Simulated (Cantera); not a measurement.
A freely propagating, adiabatic, planar premixed flame of C₂H₆ : O₂ : N₂ = 1 : 3.18 : 12 (molar parts), equivalence ratio 1.1, unburnt at 523 K and 10.0 bar; mixture-averaged transport, grid criteria slope 0.08 and curve 0.16, no radiation.

Computed with Cantera and GRI-Mech 3.0 (53 species, 325 reactions). Burning velocities carry a grid error of a few per cent, more on coarse grids.

Problem. What does this change do: 1.3 parts H2O added?

Solution. 
| quantity | before | after |
|---|---|---|
| laminar burning velocity | 60.9 cm/s | 46.1 cm/s |
| thermal thickness | 0.0479 mm | 0.0605 mm |
| peak x(CH₃) | 0.00172 | 0.00115 |
| peak x(CH₂CO) | 0.00148 | 0.00139 |
| peak x(OH) | 0.00624 | 0.00469 |
| peak x(HO₂) | 0.000617 | 0.000543 |

Problem. What does this change do: 0.56 parts H2O added?

Solution. 
| quantity | before | after |
|---|---|---|
| laminar burning velocity | 60.9 cm/s | 53.9 cm/s |
| thermal thickness | 0.0479 mm | 0.0530 mm |
| peak x(CH₃) | 0.00172 | 0.00144 |
| peak x(CH₂CO) | 0.00148 | 0.00144 |
| peak x(OH) | 0.00624 | 0.00556 |
| peak x(HO₂) | 0.000617 | 0.000584 |
